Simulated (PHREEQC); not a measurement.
1.5 g of hydrous ferric oxide (600 m²/g; 0.2 weak and 0.005 strong sites per Fe, Dzombak-Morel constants, diffuse double layer) in 1 kg of water with 0.05 mol/kgw of an inert sodium salt and 0.0086 mmol/kgw CuSO4, at 25 °C; the pH is set by adding NaOH or the inert anion's acid. Oxygen is held at 0.21 atm. CO2 from the air is kept out. No solid was allowed to form.

The numbers come from PHREEQC with the ion-association model, wateq4f.dat.

| pH | S sorbed (%) | Cu sorbed (%) | surface charge σ (C/m²) | surface potential ψ (mV) |
|---|---|---|---|---|
| 3 | 100.0 | 0.2 | 0.356 | 168 |
| 3.38 | 99.9 | 1.0 | 0.341 | 166 |
| 3.75 | 99.9 | 5.0 | 0.316 | 163 |
| 4.12 | 99.9 | 20.3 | 0.281 | 157 |
| 4.88 | 99.7 | 84.9 | 0.194 | 138 |
| 5.25 | 99.2 | 96.1 | 0.154 | 127 |
| 5.62 | 97.9 | 99.1 | 0.119 | 114 |
| 6 | 94.1 | 99.8 | 0.089 | 99 |
| 6.38 | 82.6 | 100.0 | 0.064 | 83 |
| 6.75 | 57.2 | 100.0 | 0.045 | 67 |
| 7.12 | 25.9 | 100.0 | 0.030 | 50 |
| 7.88 | 1.8 | 100.0 | 0.006 | 12 |
| 8.25 | 0.4 | 100.0 | -0.004 | -7 |
| 8.62 | 0.1 | 100.0 | -0.014 | -26 |
| 9 | 0.0 | 100.0 | -0.026 | -45 |

The database's constant for dissolved Cu(OH)2 is higher than later reviews accept. The oxide is taken as insoluble; below pH 4 it would dissolve.
